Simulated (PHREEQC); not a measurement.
## Brine: an equilibrium model

A solution holds 3.4 mol K2CO3 and 0.19 mol K2SO4 per kg of water, at 25 °C. Closed to the air; pH follows from the charge balance.

The numbers come from PHREEQC with the Pitzer model, pitzer.dat.

Problem. Give the saturation index SI = log(IAP/K) of Kalicinite (KHCO3), Arcanite (K2SO4), before anything precipitates. Which could form?

Solution. Kalicinite -2.29; Arcanite +0.85. Supersaturated: Arcanite. (pH 12.72.)

In brines, pH and single-ion activities rest on the MacInnes convention.
